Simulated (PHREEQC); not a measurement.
Part of a PHREEQC output (ion-association model, phreeqc.dat) (species under 1e-09 mol/kgw left out):

```
Initial solution 1.

-----------------------------Solution composition------------------------------

	Elements           Molality       Moles

	Na                4.100e-04   4.100e-04
	S(-2)             2.800e-02   2.800e-02

----------------------------Description of solution----------------------------

                                       pH  =   4.757      Charge balance
                                       pe  =   4.000
    Specific Conductance (µS/cm,  69°C)  = 116
                        Density (g/cm³)  =   0.97828
                               Volume (L)  =   1.02319
                        Activity of water  =   1.000
                 Ionic strength (mol/kgw)  =   4.279e-04
                       Mass of water (kg)  =   1.000e+00
                 Total alkalinity (eq/kg)  =   4.100e-04
                       Temperature (°C)  =  69.00
                  Electrical balance (eq)  =   1.254e-15
 Percent error, 100*(Cat-|An|)/(Cat+|An|)  =   0.00
                               Iterations  =   8
                                  Total H  = 1.110680e+02
                                  Total O  = 5.550622e+01

----------------------------Distribution of species----------------------------

                                               Log       Log       Log    mole V
   Species          Molality    Activity  Molality  Activity     Gamma  cm³/mol

   H+              1.795e-05   1.750e-05    -4.746    -4.757    -0.011      0.00
   OH-             9.012e-09   8.782e-09    -8.045    -8.056    -0.011     -4.22
   H2O             5.551e+01   9.995e-01     1.744    -0.000     0.000     18.42
Na            4.100e-04
   Na+             4.100e-04   3.996e-04    -3.387    -3.398    -0.011     -0.12
S(-2)         2.800e-02
   H2S             2.757e-02   2.757e-02    -1.560    -1.559     0.000     37.27
   HS-             4.279e-04   4.170e-04    -3.369    -3.380    -0.011     20.94

------------------------------Saturation indices-------------------------------

  Phase               SI** log IAP   log K(342 K,   1 atm)

  H2(g)           -17.69    -20.83   -3.14  H2
  H2O(g)           -0.53     -0.00    0.53  H2O
  H2S(g)           -0.20     -8.14   -7.93  H2S
  O2(g)           -35.26    -38.35   -3.09  O2
  Sulfur           11.97     15.95    3.99  S

**For a gas, SI = log10(fugacity). Fugacity = pressure * phi / 1 atm.
  For ideal gases, phi = 1.
```

**Question.** What share of the S does its main species hold, and what mean charge does dissolved S carry?

**Answer.** H2S holds 98 % of the S; over all its species the charge per S is -0.02.

No solid was allowed to form. Constants without temperature data keep their 25 °C values here. Rows of some solids may be left out of the saturation table. The pe isn't typed and stays at its default of 4, so the indices of metals, sulfur and redox gases mean little. Solids whose constants lack an enthalpy keep their 25 °C log K in the table.
